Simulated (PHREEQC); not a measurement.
A solution holds 13 mmol/kgw HF, 86 mmol/kgw (CH3)4NF and 28 mmol/kgw (NH4)2SiF6, at 25 °C. Closed to the air; pH follows from the charge balance.

Model: ion-association model, phreeqc.dat, run in PHREEQC.

Problem. Give the saturation index SI = log(IAP/K) of Chalcedony (SiO2), Quartz (SiO2), before anything precipitates. Which could form?

Solution. Chalcedony -5.56; Quartz -5.13. All of them are undersaturated. (pH 3.95.)

(CH3)4N+ isn't in the database: it is added as a free cation with an ion size of 4 Å. SiF6-2 is the database's only silicon fluoride.
